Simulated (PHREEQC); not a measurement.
PHREEQC input (ion-association model, wateq4f.dat):

```
SOLUTION 1
  temp 20
  units mol/kgw
  pH 7 charge
  Cl 0.111
  N(-3) 0.001
  C(4) 0.00091
  Na 0.00182
  Li 0.11
END
```

Output (species under 1e-08 mol/kgw left out):

```
Initial solution 1.

-----------------------------Solution composition------------------------------

	Elements           Molality       Moles

	C(4)              9.100e-04   9.100e-04
	Cl                1.110e-01   1.110e-01
	Li                1.100e-01   1.100e-01
	N(-3)             1.000e-03   1.000e-03
	Na                1.820e-03   1.820e-03

----------------------------Description of solution----------------------------

                                       pH  =   9.680      Charge balance
                                       pe  =   4.000
                        Activity of water  =   0.996
                 Ionic strength (mol/kgw)  =   1.125e-01
                       Mass of water (kg)  =   1.000e+00
                 Total alkalinity (eq/kg)  =   1.820e-03
                       Total CO2 (mol/kg)  =   9.100e-04
                       Temperature (°C)  =  20.00
                  Electrical balance (eq)  =  -1.733e-14
 Percent error, 100*(Cat-|An|)/(Cat+|An|)  =  -0.00
                               Iterations  =   7
                                  Total H  = 1.110165e+02
                                  Total O  = 5.550899e+01

----------------------------Distribution of species----------------------------

                                               Log       Log       Log    mole V
   Species          Molality    Activity  Molality  Activity     Gamma  cm³/mol

   OH-             4.290e-05   3.236e-05    -4.368    -4.490    -0.123     (0)
   H2O             5.551e+01   9.962e-01     1.744    -0.002     0.000     18.05
C(4)          9.100e-04
   HCO3-           6.384e-04   4.996e-04    -3.195    -3.301    -0.106     (0)
   CO3-2           2.683e-04   1.007e-04    -3.571    -3.997    -0.426     (0)
   NaCO3-          2.618e-06   2.049e-06    -5.582    -5.689    -0.106     (0)
   NaHCO3          3.867e-07   3.968e-07    -6.413    -6.401     0.011     (0)
   CO2             2.461e-07   2.526e-07    -6.609    -6.598     0.011     (0)
Cl            1.110e-01
   Cl-             1.110e-01   8.404e-02    -0.955    -1.075    -0.121     (0)
Li            1.100e-01
   Li+             1.100e-01   8.693e-02    -0.959    -1.061    -0.102     (0)
N(-3)         1.000e-03
   NH3             5.964e-04   5.964e-04    -3.224    -3.224     0.000     (0)
   NH4+            4.036e-04   3.133e-04    -3.394    -3.504    -0.110     (0)
Na            1.820e-03
   Na+             1.817e-03   1.412e-03    -2.741    -2.850    -0.109     (0)
   NaCO3-          2.618e-06   2.049e-06    -5.582    -5.689    -0.106     (0)
   NaHCO3          3.867e-07   3.968e-07    -6.413    -6.401     0.011     (0)

------------------------------Saturation indices-------------------------------

  Phase               SI** log IAP   log K(293 K,   1 atm)

  CO2(g)           -5.19     -6.60   -1.41  CO2
  H2(g)           -27.36    -30.49   -3.13  H2
  H2O(g)           -1.64     -0.00    1.64  H2O
  Halite           -5.50     -3.93    1.57  NaCl
  Nahcolite        -5.56     -6.15   -0.59  NaHCO3
  Natron           -8.21     -9.71   -1.51  Na2CO3:10H2O
  NH3(g)           -5.10     -3.22    1.87  NH3
  O2(g)           -30.19    -33.05   -2.85  O2
  Thermonatrite    -9.86     -9.70    0.16  Na2CO3:H2O
  Trona           -15.28    -15.85   -0.57  NaHCO3:Na2CO3:2H2O

**For a gas, SI = log10(fugacity). Fugacity = pressure * phi / 1 atm.
  For ideal gases, phi = 1.
```

No solid was allowed to form. Rows of some solids may be left out of the saturation table. The pe isn't typed and stays at its default of 4, so the indices of metals, sulfur and redox gases mean little.
